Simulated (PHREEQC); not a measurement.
Part of a PHREEQC output (ion-association model, phreeqc.dat) (species under 1e-09 mol/kgw left out):

```
Initial solution 1.

-----------------------------Solution composition------------------------------

	Elements           Molality       Moles

	C(4)              6.800e-02   6.800e-02
	Na                1.360e-01   1.360e-01

----------------------------Description of solution----------------------------

                                       pH  =  11.348      Charge balance
                                       pe  =   4.000
    Specific Conductance (µS/cm,  20°C)  = 8291
                        Density (g/cm³)  =   1.00573
                               Volume (L)  =   1.00151
                        Activity of water  =   0.997
                 Ionic strength (mol/kgw)  =   1.550e-01
                       Mass of water (kg)  =   1.000e+00
                 Total alkalinity (eq/kg)  =   1.360e-01
                       Total CO2 (mol/kg)  =   6.800e-02
                       Temperature (°C)  =  20.00
                  Electrical balance (eq)  =  -1.330e-12
 Percent error, 100*(Cat-|An|)/(Cat+|An|)  =  -0.00
                               Iterations  =   9
                                  Total H  = 1.110166e+02
                                  Total O  = 5.571230e+01

----------------------------Distribution of species----------------------------

                                               Log       Log       Log    mole V
   Species          Molality    Activity  Molality  Activity     Gamma  cm³/mol

   OH-             2.086e-03   1.521e-03    -2.681    -2.818    -0.137     -3.83
   H2O             5.551e+01   9.969e-01     1.744    -0.001     0.000     18.05
C(4)          6.800e-02
   CO3-2           4.247e-02   1.441e-02    -1.372    -1.841    -0.469     -4.32
   NaCO3-          2.344e-02   1.781e-02    -1.630    -1.749    -0.119     -0.51
   HCO3-           2.012e-03   1.536e-03    -2.696    -2.814    -0.117     24.98
   NaHCO3          7.356e-05   7.623e-05    -4.133    -4.118     0.015      1.80
   CO2             1.607e-08   1.665e-08    -7.794    -7.779     0.015     34.19
Na            1.360e-01
   Na+             1.125e-01   8.577e-02    -0.949    -1.067    -0.118     -1.27
   NaCO3-          2.344e-02   1.781e-02    -1.630    -1.749    -0.119     -0.51
   NaHCO3          7.356e-05   7.623e-05    -4.133    -4.118     0.015      1.80

------------------------------Saturation indices-------------------------------

  Phase               SI** log IAP   log K(293 K,   1 atm)

  CO2(g)           -6.37     -7.78   -1.41  CO2
  H2(g)           -30.74    -33.82   -3.09  H2
  H2O(g)           -1.63     -0.00    1.63  H2O
  O2(g)           -23.52    -26.38   -2.85  O2

**For a gas, SI = log10(fugacity). Fugacity = pressure * phi / 1 atm.
  For ideal gases, phi = 1.
```

Q: What share of the Na does its main species hold, and what mean charge does dissolved Na carry?

A: Na+ holds 83 % of the Na; over all its species the charge per Na is 0.65.

Precipitation was switched off in this run. Complexes and solids missing from the database can't appear. Rows of some solids may be left out of the saturation table. The pe isn't typed and stays at its default of 4, so the indices of metals, sulfur and redox gases mean little.
